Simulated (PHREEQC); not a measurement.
Part of a PHREEQC output (ion-association model, wateq4f.dat) (species under 1e-09 mol/kgw left out):

```
Initial solution 1.

-----------------------------Solution composition------------------------------

	Elements           Molality       Moles

	As(3)             1.200e-03   1.200e-03
	Ca                1.000e-01   1.000e-01
	Cl                2.000e-01   2.000e-01
	P                 1.400e-03   1.400e-03

----------------------------Description of solution----------------------------

                                       pH  =   2.981      Charge balance
                                       pe  =   4.000
                        Activity of water  =   0.995
                 Ionic strength (mol/kgw)  =   3.004e-01
                       Mass of water (kg)  =   1.000e+00
                 Total alkalinity (eq/kg)  =  -1.400e-03
                       Temperature (°C)  =   7.50
                  Electrical balance (eq)  =   1.351e-13
 Percent error, 100*(Cat-|An|)/(Cat+|An|)  =   0.00
                               Iterations  =  10
                                  Total H  = 1.110202e+02
                                  Total O  = 5.551542e+01

----------------------------Distribution of species----------------------------

                                               Log       Log       Log    mole V
   Species          Molality    Activity  Molality  Activity     Gamma  cm³/mol

   H+              1.327e-03   1.044e-03    -2.877    -2.981    -0.104      0.00
   H2O             5.551e+01   9.948e-01     1.744    -0.002     0.000     18.02
As(3)         1.200e-03
   H3AsO3          1.199e-03   1.285e-03    -2.921    -2.891     0.030     (0)
   H4AsO3+         8.984e-07   6.646e-07    -6.047    -6.177    -0.131     (0)
Ca            1.000e-01
   Ca+2            9.954e-02   2.972e-02    -1.002    -1.527    -0.525     (0)
   CaH2PO4+        4.606e-04   3.349e-04    -3.337    -3.475    -0.138     (0)
   CaHPO4          3.627e-07   3.887e-07    -6.440    -6.410     0.030     (0)
Cl            2.000e-01
   Cl-             2.000e-01   1.375e-01    -0.699    -0.862    -0.163     (0)
P             1.400e-03
   H2PO4-          8.665e-04   6.300e-04    -3.062    -3.201    -0.138     (0)
   CaH2PO4+        4.606e-04   3.349e-04    -3.337    -3.475    -0.138     (0)
   H3PO4           7.239e-05   7.758e-05    -4.140    -4.110     0.030     (0)
   CaHPO4          3.627e-07   3.887e-07    -6.440    -6.410     0.030     (0)
   HPO4-2          1.268e-07   3.376e-08    -6.897    -7.472    -0.575     (0)

------------------------------Saturation indices-------------------------------

  Phase               SI** log IAP   log K(280 K,   1 atm)

  Arsenolite       -4.07     -5.78   -1.71  As2O3
  As_native       -10.04    -23.83  -13.79  As
  Claudetite       -4.12     -5.78   -1.65  As2O3
  H2(g)           -13.96    -17.03   -3.07  H2
  H2O(g)           -1.99     -0.00    1.99  H2O
  Hydroxyapatite  -16.36    -18.13   -1.77  Ca5(PO4)3OH
  O2(g)           -61.58    -64.32   -2.74  O2
  Portlandite     -19.79      4.43   24.22  Ca(OH)2

**For a gas, SI = log10(fugacity). Fugacity = pressure * phi / 1 atm.
  For ideal gases, phi = 1.
```

**Question.** What share of the P does its main species hold, and what mean charge does dissolved P carry?

**Answer.** H2PO4- holds 62 % of the P; over all its species the charge per P is -0.29.

This is a speciation only: nothing precipitates in the calculation. Species that the database lacks are ignored. H3PO4, which wateq4f.dat lacks, is added to it with the constant of phreeqc.dat. Constants without temperature data keep their 25 °C values here. Rows of some solids may be left out of the saturation table. The pe isn't typed and stays at its default of 4, so the indices of metals, sulfur and redox gases mean little. Solids whose constants lack an enthalpy keep their 25 °C log K in the table.
